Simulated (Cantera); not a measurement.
A closed system holds: 1 mol Pb, a varied amount of NH3, 87 mol CO, equilibrated at 1502 °C and 51.0 mbar.

Cantera equilibrium calculation (NASA polynomials, part measured and part estimated; ideal gas, pure solids and liquids). Candidate condensed phases: C, C6H6, C7H8, C8H18, H2O, Pb, PbO, PbO2, Pb3O4; 139 gas species. Rates play no part.

log p: log10 of the partial pressure in bar; nothing condenses.

| n(NH3) (mol) | log p CO | log p H2 | log p N2 | log p Pb | log p H | log p HCN |
|---|---|---|---|---|---|---|
| 0.56 | -1.30 | -3.32 | -3.80 | -3.24 | -5.20 | -6.25 |
| 0.82 | -1.31 | ? | ? | -3.24 | ? | ? |
| 1.2 | -1.31 | -3.00 | -3.47 | -3.25 | -5.04 | -6.09 |
| 1.8 | -1.31 | -2.82 | -3.30 | -3.25 | -4.95 | -6.00 |
| 2.6 | -1.32 | -2.67 | -3.15 | -3.26 | -4.87 | -5.92 |
| 3.8 | -1.33 | ? | ? | -3.27 | ? | ? |
| 5.6 | -1.35 | -2.37 | -2.84 | -3.29 | -4.72 | -5.76 |

Q: Complete the blanks.

A: 
- 3.8, log p H2: -2.52
- 3.8, log p N2: -2.99
- 3.8, log p H: -4.80
- 3.8, log p HCN: -5.84
- 0.82, log p H2: -3.16
- 0.82, log p N2: -3.63
- 0.82, log p H: -5.12
- 0.82, log p HCN: -6.17
